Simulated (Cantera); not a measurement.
A freely propagating, adiabatic, planar premixed flame of C2H6 : O2 : N2 = 1 : 2.33 : 7 (molar parts), unburnt at 675 K and 2.27 atm; mixture-averaged transport, grid criteria slope 0.08 and curve 0.16, no radiation.

Cantera simulation using GRI-Mech 3.0 (53 species, 325 reactions); the numbers are that mechanism's predictions, not measurements. Burning velocities carry a grid error of a few per cent, more on coarse grids.

What does this change do: N2 7 to 8.9 parts?


```tsv
quantity	before	after
laminar burning velocity	131 cm/s	86.7 cm/s
thermal thickness	0.146 mm	0.199 mm
peak x(CH3)	0.00558	0.00332
peak x(CH2O)	0.00312	0.00244
peak x(CH4)	0.00904	0.00755
```

What does this change do: O2 2.33 to 1.8 parts?


| quantity | before | after |
|---|---|---|
| laminar burning velocity | 131 cm/s | 41.4 cm/s |
| thermal thickness | 0.146 mm | 0.362 mm |
| peak x(CH3) | 0.00558 | 0.00176 |
| peak x(CH2O) | 0.00312 | 0.00226 |
| peak x(CH4) | 0.00904 | 0.0132 |
